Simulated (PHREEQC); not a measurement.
Part of a PHREEQC output (ion-association model, wateq4f.dat) (species under 1e-09 mol/kgw left out):

```
Initial solution 1.

-----------------------------Solution composition------------------------------

	Elements           Molality       Moles

	Cl                1.620e-01   1.620e-01
	Fe(3)             5.400e-02   5.400e-02

----------------------------Description of solution----------------------------

                                       pH  =   1.972      Charge balance
                                       pe  =   4.000
                        Activity of water  =   0.997
                 Ionic strength (mol/kgw)  =   2.414e-01
                       Mass of water (kg)  =   1.000e+00
                 Total alkalinity (eq/kg)  =  -1.080e-01
                       Temperature (°C)  =  20.00
                  Electrical balance (eq)  =   5.801e-14
 Percent error, 100*(Cat-|An|)/(Cat+|An|)  =   0.00
                               Iterations  =  14
                                  Total H  = 1.110394e+02
                                  Total O  = 5.551968e+01

----------------------------Distribution of species----------------------------

                                               Log       Log       Log    mole V
   Species          Molality    Activity  Molality  Activity     Gamma  cm³/mol

   H+              1.347e-02   1.066e-02    -1.871    -1.972    -0.101      0.00
   H2O             5.551e+01   9.966e-01     1.744    -0.001     0.000     18.05
Cl            1.620e-01
   Cl-             1.355e-01   9.473e-02    -0.868    -1.024    -0.155     (0)
   FeCl+2          1.922e-02   5.409e-03    -1.716    -2.267    -0.551     (0)
   FeCl2+          3.628e-03   2.689e-03    -2.440    -2.570    -0.130     (0)
   FeCl3           2.410e-05   2.547e-05    -4.618    -4.594     0.024     (0)
Fe(3)         5.400e-02
   FeCl+2          1.922e-02   5.409e-03    -1.716    -2.267    -0.551     (0)
   Fe+3            1.819e-02   2.222e-03    -1.740    -2.653    -0.913     (0)
   Fe2(OH)2+4      3.944e-03   3.281e-05    -2.404    -4.484    -2.080     (0)
   FeCl2+          3.628e-03   2.689e-03    -2.440    -2.570    -0.130     (0)
   FeOH+2          3.532e-03   9.940e-04    -2.452    -3.003    -0.551     (0)
   Fe3(OH)4+5      4.944e-04   2.781e-07    -3.306    -6.556    -3.250     (0)
   Fe(OH)2+        3.446e-05   2.537e-05    -4.463    -4.596    -0.133     (0)
   FeCl3           2.410e-05   2.547e-05    -4.618    -4.594     0.024     (0)

------------------------------Saturation indices-------------------------------

  Phase               SI** log IAP   log K(293 K,   1 atm)

  Fe(OH)2.7Cl.3     5.40      2.36   -3.04  Fe(OH)2.7Cl0.3
  Fe(OH)3(a)       -1.63      3.26    4.89  Fe(OH)3
  Goethite          4.08      3.26   -0.82  FeOOH
  H2(g)           -11.94    -15.07   -3.13  H2
  H2O(g)           -1.64     -0.00    1.64  H2O
  Hematite         10.14      6.52   -3.62  Fe2O3
  Maghemite         0.14      6.52    6.39  Fe2O3
  O2(g)           -61.02    -63.88   -2.85  O2

**For a gas, SI = log10(fugacity). Fugacity = pressure * phi / 1 atm.
  For ideal gases, phi = 1.
```

Question: What share of the Cl does its main species hold, and what mean charge does dissolved Cl carry?

Answer: Cl- holds 84 % of the Cl; over all its species the charge per Cl is -0.58.

Precipitation was switched off in this run. Examples of supersaturated solids here: Hematite (slow to form), Goethite (slow to form). Others may be too. Rows of some solids may be left out of the saturation table. The pe isn't typed and stays at its default of 4, so the indices of metals, sulfur and redox gases mean little.
